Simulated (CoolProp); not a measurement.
The fluid at 371.88 K and 0.173 MPa flows at 4.8 m/s in a round tube of 100 mm bore and 1.5 µm roughness, fully developed (64/Re and Nu = 3.66 if laminar; Colebrook and Gnielinski if turbulent). The same conditions are run with several fluids, on thermodynamics alone (safety and materials aside).

The numbers come from the reference Helmholtz-energy equation of state of each fluid (methanol: de Reuck 1993; R124: de Vries 1995; CF4 (R14): Platzer 1990; R1234yf: Lemmon 2022; n-butane: Bücker 2006) in CoolProp. The equations of Platzer and Polt are older, rougher fits.

Problem. Rank methanol, R124, CF4 (R14), R1234yf, n-butane by Reynolds number, highest first.

Solution. R124 (232000), R1234yf (202000), n-butane (173000), CF4 (R14) (114000), methanol (74700)

```json
[
 {"fluid": "methanol", "Darcy friction factor": "0.0192", "pressure drop (Pa/m)": "4.11", "heat-transfer coefficient (W/(m² K))": "42.2", "mass flow (kg/h)": "252"},
 {"fluid": "R124", "Darcy friction factor": "0.0153", "pressure drop (Pa/m)": "13.8", "heat-transfer coefficient (W/(m² K))": "67.6", "mass flow (kg/h)": "1060"},
 {"fluid": "CF4 (R14)", "Darcy friction factor": "0.0176", "pressure drop (Pa/m)": "10.0", "heat-transfer coefficient (W/(m² K))": "45.8", "mass flow (kg/h)": "670"},
 {"fluid": "R1234yf", "Darcy friction factor": "0.0157", "pressure drop (Pa/m)": "11.8", "heat-transfer coefficient (W/(m² K))": "68.5", "mass flow (kg/h)": "881"},
 {"fluid": "n-butane", "Darcy friction factor": "0.0162", "pressure drop (Pa/m)": "6.22", "heat-transfer coefficient (W/(m² K))": "72.9", "mass flow (kg/h)": "452"}
]
```

Transport values come from each fluid's own correlations; those of R124, CF4 (R14), R1234yf are estimates that may be off by 10 % or more.
